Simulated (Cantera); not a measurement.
Input: 1 mol acetone, 0.056 mol CO₂, equilibrated at 2550 K and 1 atm.

These are equilibrium values from Cantera (NASA tables, ideal gas, pure condensed phases), not measurements of a reactor. Candidate condensed phases: C, C₆H₆, C₇H₈, C₈H₁₈, H₂O; 110 gas species. The feed counts by its element totals alone. Kinetics and transport are ignored.

Base state: H₂ 0.698, CO 0.267, H 0.0259, C₂H₂ (acetylene) 0.00928, CH₄ 6.84e-5, C₄H₂ 5.10e-5, CH₃ 4.51e-5, C₂H 2.74e-5 (mole fractions); condensed: C(graphite).

Question: What changes in the equilibrium state with this change: acetone replaced by CH₃OH?

Answer: 
```tsv
species	before	after
H₂	0.698	0.618
CO	0.267	0.340
H	0.0259	0.0244
H₂O	4.06e-6	0.0165
C₂H₂ (acetylene)	0.00928	<1e-9
C₄H₂	5.10e-5	<1e-9
C(graphite), mol	1.86	0
```

Question: What changes in the equilibrium state with this change: temperature from 2550 K to 2975 K?

Answer: 
| species | before | after |
|---|---|---|
| H₂ | 0.698 | 0.596 |
| CO | 0.267 | 0.255 |
| H | 0.0259 | 0.112 |
| C₂H₂ (acetylene) | 0.00928 | 0.0345 |
| C₂ | 9.78e-8 | 2.38e-5 |
| C₃ | 1.05e-6 | 0.000235 |
| C | 3.22e-7 | 3.94e-5 |
| C₆H₂ | 2.96e-7 | 2.13e-5 |
| CH | 2.92e-7 | 1.43e-5 |
| C(graphite), mol | 1.86 | 1.61 |
